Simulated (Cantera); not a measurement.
Cantera run:

```python
import numpy as np
import cantera as ct

gas_names = """
    C CCL CCL2 CCL3 CCL4 CH CHCL CHCL3 CH2 CH2CL2 CH3 CH3CL CH4 C2 C2CL2 C2CL4 C2CL6 C2H C2HCL
    C2H2,acetylene C2H2,vinylidene C2H3,vinyl C2H4 C2H5 C2H6 C3 C3H3,propargyl C3H4,allene C3H4,propyne
    C3H4,cyclo- C3H5,allyl C3H6,propylene C3H6,cyclo- C3H7,n-propyl C3H7,i-propyl C3H8 C4 C4H2
    C4H4,1,3-cyclo- C4H6,butadiene C4H6,2-butyne C4H6,cyclo- C4H8,1-butene C4H8,cis2-buten
    C4H8,tr2-butene C4H8,isobutene C4H8,cyclo- C4H9,n-butyl C4H9,i-butyl C4H9,s-butyl C4H9,t-butyl
    C4H10,isobutane C4H10,n-butane C5 C5H6,1,3cyclo- C5H8,cyclo- C5H10,1-pentene C5H10,cyclo-
    C5H11,pentyl C5H11,t-pentyl C5H12,n-pentane C5H12,i-pentane CH3C(CH3)2CH3 C6H2 C6H5,phenyl C6H6
    C6H10,cyclo- C6H12,1-hexene C6H12,cyclo- C6H13,n-hexyl C7H7,benzyl C7H8 C7H14,1-heptene
    C7H15,n-heptyl C7H16,n-heptane C8H8,styrene C8H10,ethylbenz C8H16,1-octene C8H17,n-octyl
    C8H18,isooctane C8H18,n-octane C9H19,n-nonyl C10H8,naphthale C10H21,n-decyl C12H9,o-bipheny
    C12H10,bipheny CL CL2 H HCL H2 Si SiC SiC2 SiC4H12 SiCL SiCL2 SiCL3 SiCL4 SiH SiHCL3 SiH2 SiH2CL2
    SiH3 SiH3CL SiH4 Si2 Si2C Si3
""".split()
cond_names = """
    C(gr) C6H6(L) C7H8(L) C8H18(L),n-octa Si(cr) Si(L) SiC(b)
""".split()


def load(file, names, dense=False):
    # The tables refer to 1 bar. Condensed volumes are neglected.
    table = {s.name: s for s in ct.Species.list_from_file(file)}
    out = []
    for n in names:
        d = dict(table[n].input_data)
        d["thermo"] = dict(d["thermo"], **{"reference-pressure": 1e5})
        if dense:
            d["equation-of-state"] = {"model": "constant-volume", "density": "1e6 g/cm^3"}
        out.append(ct.Species.from_dict(d))
    return out


gas = ct.Solution(thermo="ideal-gas", species=load("nasa_gas.yaml", gas_names))
cond = {s.name: ct.Solution(thermo="fixed-stoichiometry", species=[s], name=s.name)
        for s in load("nasa_condensed.yaml", cond_names, dense=True)}
atoms = {
    'CH3SiCl3': {'C': 1, 'H': 3, 'Si': 1, 'CL': 3},
    'C2H4': {'C': 2, 'H': 4},
    'H2': {'H': 2},
}
top_T = {'C(gr)': 4500, 'SiC(b)': 3050}  # K; cautious upper limits of use, not melting points


def equilibrate(T, P, feed):
    n = {}
    for name, mol in feed.items():
        for a, k in atoms[name].items():
            n[a] = n.get(a, 0.0) + k * mol
    gas.TPX = T, P, n
    mass = sum(n.values()) * gas.mean_molecular_weight
    gas.equilibrate("TP")
    valid = [c for c in cond.values() if c.min_temp <= T <= top_T.get(c.name, c.max_temp)]
    mix = ct.Mixture([(gas, mass / gas.mean_molecular_weight)] + [(c, 0.0) for c in valid])
    mix.T, mix.P = T, P
    mix.equilibrate("TP", solver="vcs", rtol=1e-11, max_steps=5000)
    return mix


results = []
feed = {'CH3SiCl3': 1, 'C2H4': 0.81, 'H2': 10}  # mol
T = 1423  # K
for P in [100, 400, 1600, 6300, 25000, 100000]:
    mix = equilibrate(T, P, feed)
    results.append((T, P, feed, dict(zip(mix.species_names, mix.species_moles))))
    x = sorted(zip(gas.X, gas.species_names), reverse=True)
    print(f"T = {T:g} K  P = {P:g} Pa  gas = {mix.phase_moles(0):.4g} mol")
    print("   x: " + "  ".join(f"{s} {v:.3e}" for v, s in x if v > 1e-05))
    print("   condensed (mol): " + ("  ".join(f"{mix.phase(i).name} {mix.phase_moles(i):.4g}"
          for i in range(1, mix.n_phases) if mix.phase_moles(i) > 1e-12) or "none"))
```

It prints:

```
T = 1423 K  P = 100 Pa  gas = 14.62 mol
   x: H2 7.955e-01  HCL 2.034e-01  SiCL2 8.316e-04  H 1.873e-04  CL 3.924e-05  SiCL3 2.521e-05
   condensed (mol): C(gr) 1.632  SiC(b) 0.9874
T = 1423 K  P = 400 Pa  gas = 14.62 mol
   x: H2 7.957e-01  HCL 2.033e-01  SiCL2 8.308e-04  H 9.368e-05  SiCL3 5.035e-05  CL 1.961e-05  SiCL4 1.207e-05
   condensed (mol): C(gr) 1.633  SiC(b) 0.9869
T = 1423 K  P = 1600 Pa  gas = 14.62 mol
   x: H2 7.959e-01  HCL 2.030e-01  SiCL2 8.282e-04  SiCL3 1.002e-04  SiCL4 4.800e-05  H 4.685e-05  CH4 3.860e-05  SiHCL3 1.461e-05
   condensed (mol): C(gr) 1.634  SiC(b) 0.9855
T = 1423 K  P = 6300 Pa  gas = 14.61 mol
   x: H2 7.964e-01  HCL 2.021e-01  SiCL2 8.206e-04  SiCL3 1.961e-04  SiCL4 1.855e-04  CH4 1.522e-04  SiHCL3 5.674e-05  H 2.362e-05
   condensed (mol): C(gr) 1.636  SiC(b) 0.9816
T = 1423 K  P = 25000 Pa  gas = 14.6 mol
   x: H2 7.979e-01  HCL 1.994e-01  SiCL2 7.968e-04  SiCL4 6.942e-04  CH4 6.062e-04  SiCL3 3.739e-04  SiHCL3 2.157e-04  H 1.187e-05  SiH2CL2 1.021e-05
   condensed (mol): C(gr) 1.642  SiC(b) 0.9695
T = 1423 K  P = 100000 Pa  gas = 14.53 mol
   x: H2 8.017e-01  HCL 1.913e-01  CH4 2.448e-03  SiCL4 2.331e-03  SiHCL3 7.583e-04  SiCL2 7.301e-04  SiCL3 6.558e-04  SiH2CL2 3.761e-05
   condensed (mol): C(gr) 1.65  SiC(b) 0.9344
```

Method: chemical equilibrium by Gibbs-energy minimisation in Cantera with the NASA 1993 tables (ideal gas, pure condensed phases). The feed counts by its element totals alone. The tables' values for SiCl3 are old estimates; treat these amounts as uncertain.
